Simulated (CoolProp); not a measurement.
The fluid at 293.15 K and 0.0246 MPa is throttled through a valve to 0.0085 MPa with no heat exchange. The same conditions are run with several fluids, on thermodynamics alone (safety and materials aside).

Computed with CoolProp (reference Helmholtz-energy equation of state of each fluid (R245fa: Akasaka 2015; CF3OCH3 (HFE-143m): Akasaka 2012; carbonyl sulfide: Lemmon 2006; R1233zd(E): Akasaka 2022; isobutene: Lemmon 2005)).

```
fluid               temperature change (K)  final density (kg/m³)
------------------  ----------------------  ---------------------
R245fa                                -0.5                  0.470
CF3OCH3 (HFE-143m)                    -0.4                  0.350
carbonyl sulfide                      -0.3                  0.210
R1233zd(E)                            -0.5                  0.457
isobutene                             -0.5                  0.196
```
